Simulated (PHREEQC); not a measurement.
Predominance of Si at 25 °C: total Si 2e-06 mol/kgw, in an inert sodium salt; pH is set by adding NaOH or an inert acid, and the ionic strength runs from 0.10 to 0.55 mol/kgw over the map. No CO2 enters from the air. The second axis is log10 of total F in mol/kgw; Si is present as Si, under 0.21 atm of O2. Solids allowed: Quartz. Others were left out.  Each point names the form that holds most of the Si.

Computed with PHREEQC (ion-association model, wateq4f.dat).

```
log total F | pH from 4 to 13 in steps of 0.56
    -1 | D  D  D  D  A  A  A  A  A  A  B  B  B  B  B  B  C
 -1.42 | D  D  D  A  A  A  A  A  A  A  A  B  B  B  B  B  C
 -1.83 | D  D  A  A  A  A  A  A  A  A  A  B  B  B  B  B  C
 -2.25 | D  A  A  A  A  A  A  A  A  A  A  B  B  B  B  B  C
 -2.67 | A  A  A  A  A  A  A  A  A  A  A  B  B  B  B  B  C
 -3.08 | A  A  A  A  A  A  A  A  A  A  A  B  B  B  B  B  C
  -3.5 | A  A  A  A  A  A  A  A  A  A  A  B  B  B  B  B  C
 -3.92 | A  A  A  A  A  A  A  A  A  A  A  B  B  B  B  B  C
 -4.33 | A  A  A  A  A  A  A  A  A  A  A  B  B  B  B  B  C
 -4.75 | A  A  A  A  A  A  A  A  A  A  A  B  B  B  B  B  C
 -5.17 | A  A  A  A  A  A  A  A  A  A  A  B  B  B  B  B  C
 -5.58 | A  A  A  A  A  A  A  A  A  A  A  B  B  B  B  B  C
    -6 | A  A  A  A  A  A  A  A  A  A  A  B  B  B  B  B  C
```

Key: A = H4SiO4 (aq), B = H3SiO4-, C = H2SiO4-2, D = SiF6-2.

Phases and species missing from the database can't appear, and slow reactions may keep a real system off this map. SiF6-2 is the database's only silicon fluoride.
